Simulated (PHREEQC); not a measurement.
A solution holds 1.4 mmol/kgw Fe(NO3)3, 12 mmol/kgw K2SO4 and 0.21 mmol/kgw Cu(NO3)2, at 53 °C. Closed to the air; pH follows from the charge balance.

The numbers come from PHREEQC with the ion-association model, phreeqc.dat.

Problem. Give the saturation index SI = log(IAP/K) of Hematite (Fe2O3), Goethite (FeOOH), Jarosite-K (KFe3(SO4)2(OH)6), before anything precipitates. Which could form?

Solution. Hematite +14.68; Goethite +6.28; Jarosite-K +8.16. Supersaturated: Hematite, Goethite, Jarosite-K. (pH 3.25.)

Constants without temperature data keep their 25 °C values here.

A positive SI says that a solid can form, not how fast.
